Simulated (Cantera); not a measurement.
A Cantera script and its output.

```python
import numpy as np
import cantera as ct

gas = ct.Solution("gri30.yaml")
gas.TPX = 1450, 180000, {'C2H4': 1, 'O2': 1.58, 'N2': 5.94, 'H2': 0.074}
reactor = ct.IdealGasReactor(gas, energy="on", clone=False)
net = ct.ReactorNet([reactor])
net.rtol, net.atol = 1e-08, 1e-16
show = ['C2H4', 'O2', 'HCO', 'NO', 'C2H2', 'H2O', 'O']
times = np.geomspace(6e-06, 1, 11)

steps = ct.SolutionArray(gas, extra=["t"])
rows = []
print(f"{'t/s':>10s}{'T/K':>9s}{'P/Pa':>11s}" + "".join(f"{s:>11s}" for s in show))
for t in times:
    while net.time < t:
        t_next = net.step()
        steps.append(gas.state, t=t_next)
    rows.append([np.interp(t, steps.t, y) for y in (steps.T, steps.P, *steps(*show).X.T)])
    print(f"{t:10.3e}{rows[-1][0]:9.1f}{rows[-1][1]:11.4g}" + "".join(f"{x:11.3e}" for x in rows[-1][2:]))
rate = np.gradient(steps.T, steps.t)
print("integrator steps:", len(steps.t))
if steps.T.max() > steps.T[0] + 200:
    print(f"time of steepest temperature rise: {steps.t[rate.argmax()]:.4e} s")
gas.TPX = 1450, 180000, {'C2H4': 1, 'O2': 1.58, 'N2': 5.94, 'H2': 0.074}
gas.equilibrate("UV")
print(f"equilibrium (UV): T = {gas.T:.1f} K  " + "  ".join(f"{s} {gas[s].X[0]:.3e}" for s in show))
```

Output:

```
       t/s      T/K       P/Pa       C2H4         O2        HCO         NO       C2H2        H2O          O
 6.000e-06   1450.0    1.8e+05  1.164e-01  1.838e-01  5.174e-08  1.383e-15  4.017e-06  9.227e-07  1.031e-07
 1.997e-05   3138.3  4.577e+05  4.148e-06  1.237e-03  2.401e-05  2.687e-04  1.959e-03  9.334e-02  7.242e-04
 6.645e-05   3057.6  4.515e+05  2.959e-17  4.235e-04  1.623e-06  1.332e-03  4.400e-13  8.297e-02  1.320e-03
 2.212e-04   3052.4  4.508e+05  2.918e-17  4.163e-04  1.619e-06  1.864e-03  4.322e-13  8.262e-02  1.306e-03
 7.360e-04   3052.0  4.508e+05  2.931e-17  4.144e-04  1.618e-06  1.943e-03  4.335e-13  8.258e-02  1.301e-03
 2.449e-03   3052.0  4.508e+05  2.931e-17  4.144e-04  1.618e-06  1.943e-03  4.335e-13  8.258e-02  1.301e-03
 8.152e-03   3052.0  4.508e+05  2.931e-17  4.144e-04  1.618e-06  1.943e-03  4.335e-13  8.258e-02  1.301e-03
 2.713e-02   3052.0  4.508e+05  2.931e-17  4.144e-04  1.618e-06  1.943e-03  4.335e-13  8.258e-02  1.301e-03
 9.029e-02   3052.0  4.508e+05  2.931e-17  4.144e-04  1.618e-06  1.943e-03  4.335e-13  8.258e-02  1.301e-03
 3.005e-01   3052.0  4.508e+05  2.931e-17  4.144e-04  1.618e-06  1.943e-03  4.335e-13  8.258e-02  1.301e-03
 1.000e+00   3052.0  4.508e+05  2.931e-17  4.144e-04  1.618e-06  1.943e-03  4.335e-13  8.258e-02  1.301e-03
integrator steps: 1540
time of steepest temperature rise: 1.8700e-05 s
equilibrium (UV): T = 3052.0 K  C2H4 3.102e-17  O2 4.144e-04  HCO 1.618e-06  NO 1.943e-03  C2H2 4.580e-13  H2O 8.258e-02  O 1.301e-03
```

Model: GRI-Mech 3.0 (53 species, 325 reactions), integrated in Cantera. GRI-Mech 3.0 was tuned for natural gas; its chemistry of ethylene as a main component is partial and can be far from experiment. Above 3000 K some thermodynamic fits are extrapolated.
